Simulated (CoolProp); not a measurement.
The fluid at 258.09 K and 0.0103 MPa is compressed adiabatically to 0.0241 MPa with isentropic efficiency 1. The same conditions are run with several fluids, on thermodynamics alone (safety and materials aside).

Computed with CoolProp (reference Helmholtz-energy equation of state of each fluid (trans-2-butene: Lemmon 2005; methane: Setzmann 1991; R1234yf: Lemmon 2022; R125: Lemmon 2005; chlorine: Thol 2021)).

```csv
fluid,work (kJ/kg),final temperature (K),final density (kg/m³)
trans-2-butene,[?],281.6,0.583
methane,126,315.3,0.148
R1234yf,[?],278.2,1.20
R125,15.8,[?],1.25
chlorine,28.6,[?],[?]
```

**Question.** Some entries are withheld; supply them.

**Answer.** 
- trans-2-butene, work (kJ/kg): 33.8
- R1234yf, work (kJ/kg): 16.5
- R125, final temperature (K): 279.6
- chlorine, final temperature (K): 318.3
- chlorine, final density (kg/m³): 0.647
